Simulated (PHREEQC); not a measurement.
PHREEQC input (ion-association model, phreeqc.dat):

```
SOLUTION 1
  temp 20
  units mmol/kgw
  pH 7 charge
  Cl 5.4
  N(-3) 5.4
  S(6) 47
  Na 47
END
```

Output (species under 1e-08 mol/kgw left out):

```
Initial solution 1.

-----------------------------Solution composition------------------------------

	Elements           Molality       Moles

	Cl                5.400e-03   5.400e-03
	N(-3)             5.400e-03   5.400e-03
	Na                4.700e-02   4.700e-02
	S(6)              4.700e-02   4.700e-02

----------------------------Description of solution----------------------------

                                       pH  =   1.669      Charge balance
                                       pe  =   4.000
    Specific Conductance (µS/cm,  20°C)  = 12119
                        Density (g/cm³)  =   1.00275
                               Volume (L)  =   1.00317
                        Activity of water  =   0.998
                 Ionic strength (mol/kgw)  =   9.931e-02
                       Mass of water (kg)  =   1.000e+00
                 Total alkalinity (eq/kg)  =  -4.700e-02
                       Temperature (°C)  =  20.00
                  Electrical balance (eq)  =  -7.019e-14
 Percent error, 100*(Cat-|An|)/(Cat+|An|)  =  -0.00
                               Iterations  =   9
                                  Total H  = 1.110810e+02
                                  Total O  = 5.569422e+01

----------------------------Distribution of species----------------------------

                                               Log       Log       Log    mole V
   Species          Molality    Activity  Molality  Activity     Gamma  cm³/mol

   H+              2.591e-02   2.142e-02    -1.587    -1.669    -0.083      0.00
   H2O             5.551e+01   9.978e-01     1.744    -0.001     0.000     18.05
Cl            5.400e-03
   Cl-             5.400e-03   4.151e-03    -2.268    -2.382    -0.114     18.16
N(-3)         5.400e-03
   NH4+            4.872e-03   3.639e-03    -2.312    -2.439    -0.127     18.00
   NH4SO4-         5.284e-04   4.138e-04    -3.277    -3.383    -0.106     36.56
Na            4.700e-02
   Na+             4.508e-02   3.548e-02    -1.346    -1.450    -0.104     -1.37
   NaSO4-          1.924e-03   1.520e-03    -2.716    -2.818    -0.102     16.39
S(6)          4.700e-02
   SO4-2           2.346e-02   8.827e-03    -1.630    -2.054    -0.424     14.82
   HSO4-           2.109e-02   1.652e-02    -1.676    -1.782    -0.106     40.16
   NaSO4-          1.924e-03   1.520e-03    -2.716    -2.818    -0.102     16.39
   NH4SO4-         5.284e-04   4.138e-04    -3.277    -3.383    -0.106     36.56

------------------------------Saturation indices-------------------------------

  Phase               SI** log IAP   log K(293 K,   1 atm)

  H2(g)           -11.38    -14.47   -3.09  H2
  H2O(g)           -1.63     -0.00    1.63  H2O
  Halite           -5.40     -3.83    1.57  NaCl
  NH3(g)          -12.07    -10.17    1.90  NH3
  O2(g)           -62.24    -65.09   -2.85  O2

**For a gas, SI = log10(fugacity). Fugacity = pressure * phi / 1 atm.
  For ideal gases, phi = 1.
```

This is a speciation only: nothing precipitates in the calculation. Complexes and solids missing from the database can't appear. Rows of some solids may be left out of the saturation table. The pe isn't typed and stays at its default of 4, so the indices of metals, sulfur and redox gases mean little.
